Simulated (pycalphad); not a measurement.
An equivalent pycalphad script:

```python
from pycalphad import Database, equilibrium, calculate, variables as v
import numpy as np
db = Database('COST507.tdb')
comps = ['MN', 'SI', 'VA']
phases = ['BCC_A2', 'CBCC_A12', 'CUB_A13', 'DIAMOND_A4', 'FCC_A1', 'LIQUID', 'MN11SI19', 'MN3SI', 'MN5SI3', 'MN6SI', 'MN9SI2', 'MNSI']
eq = equilibrium(db, comps, phases, {v.X('SI'): 0.4304, v.T: np.arange(2350, 499, -50), v.P: 101325, v.N: 1}, output=['HM', 'SM'])
```

All values are pycalphad results on the COST 507 light-alloy database (1999) (1 atm), not direct measurements. No gas phase is included, though pure Mn would boil below 2350 K. The data set is of 1999 and partly superseded. Phase fractions are per mole of atoms. Kinetics are ignored, which matters at the lower temperatures.

Results at three of the temperatures:

```
T = 2100.00 K, P = 101325 Pa, N = 1 mol of atoms
G = -165138 J/mol, H = 58444 J/mol, S = 106.47 J/(mol K)  (SER reference)
chemical potentials (J/mol): Mn -183152, Si -141299
phase             fraction      x(Mn)      x(Si)
LIQUID              1.0000     0.5696     0.4304
```

```
T = 1650.00 K, P = 101325 Pa, N = 1 mol of atoms
G = -119261 J/mol, H = 40872 J/mol, S = 97.05 J/(mol K)  (SER reference)
chemical potentials (J/mol): Mn -133599, Si -100286
phase             fraction      x(Mn)      x(Si)
LIQUID              1.0000     0.5696     0.4304
```

```
T = 750.00 K, P = 101325 Pa, N = 1 mol of atoms
G = -55057 J/mol, H = -13861 J/mol, S = 54.93 J/(mol K)  (SER reference)
chemical potentials (J/mol): Mn -55604, Si -54333
phase             fraction      x(Mn)      x(Si)
MN5SI3              0.5568     0.6250     0.3750
MNSI                0.4432     0.5000     0.5000
```

Changes of the phase set, refined by bisection:

```tsv
T (K)	phases above	phases below
1524.3	LIQUID	LIQUID + MN5SI3
1513.4	LIQUID + MN5SI3	MN5SI3 + MNSI
```

Database names, with the compositions (at.%) that they take in these runs: MN5SI3: Mn 62 Si 38; MNSI: Mn 50 Si 50.
